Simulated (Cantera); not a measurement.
Feed: 1 mol SiC, 0.42 mol CO₂, a varied amount of N₂, at 1652 °C and 0.00390 bar.

Cantera equilibrium calculation (NASA polynomials, part measured and part estimated; ideal gas, pure solids and liquids). Candidate condensed phases: C, Si, SiC, SiO₂, Si₂N₂O, Si₃N₄; 34 gas species. The tables' values for SiN are old estimates; treat these amounts as uncertain. Kinetics and transport are ignored.

### Question
At 240 mol N₂, list the 5 most abundant gas species with their mole fractions, and the condensed phases.

### Answer
N₂ 0.996, CO 0.00303, Si 0.000801, SiO 0.000451, Si₂C 1.58e-5. Condensed: SiC(s).
